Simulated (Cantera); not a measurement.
A Cantera script and what it prints.

```python
import numpy as np
import cantera as ct

gas_names = [...]  # 136 gases of nasa_gas.yaml made of C, H, N, O
cond_names = """
    C(gr) C6H6(L) C7H8(L) C8H18(L),n-octa H2O(s) H2O(L)
""".split()


# ... load() reads the species with a 1 bar reference pressure and builds the phases ...
atoms = {
    'CH4': {'C': 1, 'H': 4},
    'CO2': {'C': 1, 'O': 2},
    'N2': {'N': 2},
}
top_T = {'C(gr)': 4500}  # K; cautious upper limits of use, not melting points


# ... equilibrate(T, P, feed) seeds the gas with the atoms and calls Mixture.equilibrate('TP', solver="vcs", rtol=1e-11, max_steps=5000) ...
results = []
T = 2373.15  # K
P = 2900  # Pa
for m in [0.098, 0.17, 0.28, 0.48, 0.8, 1.4, 2.3, 3.9]:
    feed = {'CH4': 1, 'CO2': m, 'N2': 1.8}  # mol
    mix = equilibrate(T, P, feed)
    results.append((T, P, feed, dict(zip(mix.species_names, mix.species_moles))))
    x = sorted(zip(gas.X, gas.species_names), reverse=True)
    print(f"T = {T:g} K  P = {P:g} Pa  n(CO2) = {m:g} mol  gas = {mix.phase_moles(0):.4g} mol")
    print("   x: " + "  ".join(f"{s} {v:.3e}" for v, s in x if v > 1e-05))
    print("   condensed (mol): " + ("  ".join(f"{mix.phase(i).name} {mix.phase_moles(i):.4g}"
          for i in range(1, mix.n_phases) if mix.phase_moles(i) > 1e-12) or "none"))
```

Result:

```
T = 2373.15 K  P = 2900 Pa  n(CO2) = 0.098 mol  gas = 4.109 mol
   x: H2 4.445e-01  N2 4.259e-01  H 5.472e-02  CO 4.770e-02  HCN 2.205e-02  C2H2,acetylene 2.737e-03  HNC 2.214e-03  CN 1.301e-04  C2H 1.820e-05  C2N2 1.483e-05
   condensed (mol): C(gr) 0.7788
T = 2373.15 K  P = 2900 Pa  n(CO2) = 0.17 mol  gas = 4.255 mol
   x: H2 4.288e-01  N2 4.113e-01  CO 7.991e-02  H 5.374e-02  HCN 2.129e-02  C2H2,acetylene 2.640e-03  HNC 2.137e-03  CN 1.278e-04  C2H 1.788e-05  C2N2 1.432e-05
   condensed (mol): C(gr) 0.7069
T = 2373.15 K  P = 2900 Pa  n(CO2) = 0.28 mol  gas = 4.478 mol
   x: H2 4.069e-01  N2 3.908e-01  CO 1.251e-01  H 5.235e-02  HCN 2.021e-02  C2H2,acetylene 2.505e-03  HNC 2.029e-03  CN 1.246e-04  C2H 1.741e-05  C2N2 1.361e-05
   condensed (mol): C(gr) 0.597
T = 2373.15 K  P = 2900 Pa  n(CO2) = 0.48 mol  gas = 4.883 mol
   x: H2 3.721e-01  N2 3.584e-01  CO 1.966e-01  H 5.006e-02  HCN 1.851e-02  C2H2,acetylene 2.291e-03  HNC 1.858e-03  CN 1.193e-04  C2H 1.665e-05  C2N2 1.248e-05
   condensed (mol): C(gr) 0.3971
T = 2373.15 K  P = 2900 Pa  n(CO2) = 0.8 mol  gas = 5.53 mol
   x: H2 3.272e-01  N2 3.164e-01  CO 2.893e-01  H 4.694e-02  HCN 1.631e-02  C2H2,acetylene 2.014e-03  HNC 1.637e-03  CN 1.121e-04  C2H 1.562e-05  C2N2 1.102e-05
   condensed (mol): C(gr) 0.07738
T = 2373.15 K  P = 2900 Pa  n(CO2) = 1.4 mol  gas = 6.335 mol
   x: CO 3.663e-01  N2 2.841e-01  H2 2.457e-01  H2O 4.892e-02  H 4.068e-02  CO2 1.251e-02  OH 1.439e-03  O 1.603e-04  NO 8.668e-05  O2 1.324e-05
   condensed (mol): none
T = 2373.15 K  P = 2900 Pa  n(CO2) = 2.3 mol  gas = 7.236 mol
   x: CO 3.994e-01  N2 2.486e-01  H2 1.416e-01  H2O 1.170e-01  CO2 5.662e-02  H 3.089e-02  OH 4.534e-03  O 6.654e-04  NO 3.366e-04  O2 2.282e-04
   condensed (mol): none
T = 2373.15 K  P = 2900 Pa  n(CO2) = 3.9 mol  gas = 8.868 mol
   x: CO 3.904e-01  N2 2.025e-01  CO2 1.622e-01  H2O 1.493e-01  H2 6.165e-02  H 2.038e-02  OH 8.767e-03  O2 1.960e-03  O 1.950e-03  NO 8.904e-04
   condensed (mol): none
```

Method: chemical equilibrium by Gibbs-energy minimisation in Cantera with the NASA 1993 tables (ideal gas, pure condensed phases).
